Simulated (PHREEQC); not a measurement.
Part of a PHREEQC output (ion-association model with all activity coefficients set to 1, phreeqc.dat) (species under 1e-09 mol/kgw left out):

```
Initial solution 1.

-----------------------------Solution composition------------------------------

	Elements           Molality       Moles

	Cl                6.420e+00   6.420e+00
	Li                6.200e-01   6.200e-01
	Mn(2)             2.900e+00   2.900e+00

----------------------------Description of solution----------------------------

                                       pH  =   5.692      Charge balance
                                       pe  =   4.000
    Specific Conductance (µS/cm,  25°C)  = 83583
                        Density (g/cm³)  =   1.22114
                               Volume (L)  =   1.13929
                        Activity of water  =   0.910
                 Ionic strength (mol/kgw)  =   2.418e+00
                       Mass of water (kg)  =   1.000e+00
                 Total alkalinity (eq/kg)  =   1.292e-14
                       Temperature (°C)  =  25.00
                  Electrical balance (eq)  =  -1.998e-13
 Percent error, 100*(Cat-|An|)/(Cat+|An|)  =  -0.00
                               Iterations  =   7
                                  Total H  = 1.110124e+02
                                  Total O  = 5.550622e+01

----------------------------Distribution of species----------------------------

                                               Log       Log       Log    mole V
   Species          Molality    Activity  Molality  Activity     Gamma  cm³/mol

   H+              2.034e-06   2.034e-06    -5.692    -5.692    -0.000      0.00
   OH-             4.530e-09   4.530e-09    -8.344    -8.344    -0.000     -0.03
   H2O             5.551e+01   9.101e-01     1.744    -0.041     0.000     18.07
Cl            6.420e+00
   Cl-             1.766e+00   1.766e+00     0.247     0.247    -0.000     19.41
   MnCl+           1.269e+00   1.269e+00     0.104     0.104    -0.000     -2.71
   MnCl2           9.785e-01   9.785e-01    -0.009    -0.009     0.000     85.89
   MnCl3-          4.759e-01   4.759e-01    -0.322    -0.322    -0.000     50.89
Li            6.200e-01
   Li+             6.200e-01   6.200e-01    -0.208    -0.208    -0.000     -0.19
Mn(2)         2.900e+00
   MnCl+           1.269e+00   1.269e+00     0.104     0.104    -0.000     -2.71
   MnCl2           9.785e-01   9.785e-01    -0.009    -0.009     0.000     85.89
   MnCl3-          4.759e-01   4.759e-01    -0.322    -0.322    -0.000     50.89
   Mn+2            1.764e-01   1.764e-01    -0.753    -0.753    -0.000    -15.01
   MnOH+           2.029e-06   2.029e-06    -5.693    -5.693    -0.000     (0)

------------------------------Saturation indices-------------------------------

  Phase               SI** log IAP   log K(298 K,   1 atm)

  H2(g)           -19.43    -22.53   -3.10  H2
  H2O(g)           -1.54     -0.04    1.50  H2O
  Hausmannite      -9.92     51.11   61.03  Mn3O4
  Manganite        -5.10     20.24   25.34  MnOOH
  O2(g)           -44.50    -47.39   -2.89  O2
  Pyrochroite      -4.65     10.55   15.20  Mn(OH)2
  Pyrolusite      -11.49     29.89   41.38  MnO2:H2O

**For a gas, SI = log10(fugacity). Fugacity = pressure * phi / 1 atm.
  For ideal gases, phi = 1.
```

### Question
What share of the Cl does its main species hold, and what mean charge does dissolved Cl carry?

### Answer
MnCl2 holds 30 % of the Cl; over all its species the charge per Cl is -0.15.

This is a speciation only: nothing precipitates in the calculation. Caution: at this ionic strength the ion-association model is outside its range; a Pitzer model would be the better tool where its parameters exist. Rows of some solids may be left out of the saturation table. The pe isn't typed and stays at its default of 4, so the indices of metals, sulfur and redox gases mean little. The printed conductance leaves out ions that have no diffusion coefficient in the database.
